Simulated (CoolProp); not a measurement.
A single-stage vapour-compression cycle with the fluid: evaporating at 311.15 K (dew point), condensing at 375.15 K (bubble point), superheat 10 K, subcooling 5 K, compressor efficiency 0.9, no pressure losses. The same conditions are run with several fluids, on thermodynamics alone (safety and materials aside).

Computed with CoolProp (reference Helmholtz-energy equation of state of each fluid (dimethyl carbonate: Zhou 2011; isobutane: Bücker 2006; trans-2-butene: Lemmon 2005; tetrahydrofuran: Fiedler 2023; diethyl ether: Thol 2014; n-perfluoropentane: Gao 2022)).

| fluid | cooling COP | pressure ratio | discharge temperature (K) | refrigerating effect (kJ/kg) | volumetric capacity (kJ/m³) |
|---|---|---|---|---|---|
| dimethyl carbonate | 3.71 | 10.7 | 387.0 | 310 | 144 |
| isobutane | 2.76 | 4.09 | 377.4 | 168 | 2080 |
| trans-2-butene | 3.17 | 4.53 | 382.0 | 232 | 1840 |
| tetrahydrofuran | 3.73 | 7.71 | 394.5 | 336 | 342 |
| diethyl ether | 3.26 | 5.97 | 375.1 | 225 | 749 |
| n-perfluoropentane | 1.98 | 5.85 | 375.1 | 29.2 | 464 |

The compression ends wet for: diethyl ether; n-perfluoropentane.
